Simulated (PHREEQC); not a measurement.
PHREEQC input (ion-association model, phreeqc.dat):

```
SOLUTION 1
  temp 25
  units mmol/kgw
  pH 7 charge
  S(-2) 47
  Na 47
  B 5.7
  F 22.8
END
```

Output:

```
Initial solution 1.

-----------------------------Solution composition------------------------------

	Elements           Molality       Moles

	B                 5.700e-03   5.700e-03
	F                 2.280e-02   2.280e-02
	Na                4.700e-02   4.700e-02
	S(-2)             4.700e-02   4.700e-02

----------------------------Description of solution----------------------------

                                       pH  =   6.874      Charge balance
                                       pe  =   4.000
    Specific Conductance (µS/cm,  25°C)  = 4476
                        Density (g/cm³)  =   0.99899
                               Volume (L)  =   1.00446
                        Activity of water  =   0.998
                 Ionic strength (mol/kgw)  =   4.660e-02
                       Mass of water (kg)  =   1.000e+00
                 Total alkalinity (eq/kg)  =   2.420e-02
                       Temperature (°C)  =  25.00
                  Electrical balance (eq)  =  -4.285e-17
 Percent error, 100*(Cat-|An|)/(Cat+|An|)  =  -0.00
                               Iterations  =   4
                                  Total H  = 1.110993e+02
                                  Total O  = 5.552330e+01

----------------------------Distribution of species----------------------------

                                               Log       Log       Log    mole V
   Species          Molality    Activity  Molality  Activity     Gamma  cm³/mol

   H+              1.559e-07   1.336e-07    -6.807    -6.874    -0.067      0.00
   OH-             9.264e-08   7.561e-08    -7.033    -7.121    -0.088     -3.88
   H2O             5.551e+01   9.979e-01     1.744    -0.001     0.000     18.07
B             5.700e-03
   H3BO3           5.608e-03   5.668e-03    -2.251    -2.247     0.005     39.23
   BF(OH)3-        4.981e-05   4.111e-05    -4.303    -4.386    -0.083     (0)
   H2BO3-          2.959e-05   2.442e-05    -4.529    -4.612    -0.083     (0)
   BF2(OH)2-       1.302e-05   1.074e-05    -4.886    -4.969    -0.083     (0)
   BF3OH-          3.480e-08   2.872e-08    -7.458    -7.542    -0.083     (0)
   BF4-            3.458e-10   2.853e-10    -9.461    -9.545    -0.083     (0)
F             2.280e-02
   F-              2.232e-02   1.822e-02    -1.651    -1.740    -0.088     -1.14
   NaF             4.005e-04   4.048e-04    -3.397    -3.393     0.005      7.26
   BF(OH)3-        4.981e-05   4.111e-05    -4.303    -4.386    -0.083     (0)
   BF2(OH)2-       1.302e-05   1.074e-05    -4.886    -4.969    -0.083     (0)
   HF              3.611e-06   3.650e-06    -5.442    -5.438     0.005     12.50
   HF2-            3.091e-07   2.551e-07    -6.510    -6.593    -0.083     22.23
   BF3OH-          3.480e-08   2.872e-08    -7.458    -7.542    -0.083     (0)
   BF4-            3.458e-10   2.853e-10    -9.461    -9.545    -0.083     (0)
H(0)          2.500e-25
   H2              1.250e-25   1.263e-25   -24.903   -24.898     0.005     28.61
Na            4.700e-02
   Na+             4.660e-02   3.862e-02    -1.332    -1.413    -0.082     -1.22
   NaF             4.005e-04   4.048e-04    -3.397    -3.393     0.005      7.26
   NaOH            2.889e-19   2.920e-19   -18.539   -18.535     0.005     (0)
O(0)          0.000e+00
   O2              0.000e+00   0.000e+00   -42.590   -42.585     0.005     30.40
S(-2)         4.700e-02
   HS-             2.419e-02   1.974e-02    -1.616    -1.705    -0.088     20.78
   H2S             2.281e-02   2.306e-02    -1.642    -1.637     0.005     37.16
   S-2             3.773e-08   1.785e-08    -7.423    -7.748    -0.325     (0)

------------------------------Saturation indices-------------------------------

  Phase               SI** log IAP   log K(298 K,   1 atm)

  H2(g)           -21.80    -24.90   -3.10  H2
  H2O(g)           -1.50     -0.00    1.50  H2O
  H2S(g)           -0.59     -8.58   -7.99  H2S
  O2(g)           -39.69    -42.58   -2.89  O2
  Sulfur           15.23     20.11    4.88  S

**For a gas, SI = log10(fugacity). Fugacity = pressure * phi / 1 atm.
  For ideal gases, phi = 1.
```

No solid was allowed to form. Complexes and solids missing from the database can't appear. Real BF4- forms and hydrolyses slowly; the run takes it at equilibrium. Rows of some solids may be left out of the saturation table. The pe isn't typed and stays at its default of 4, so the indices of metals, sulfur and redox gases mean little.
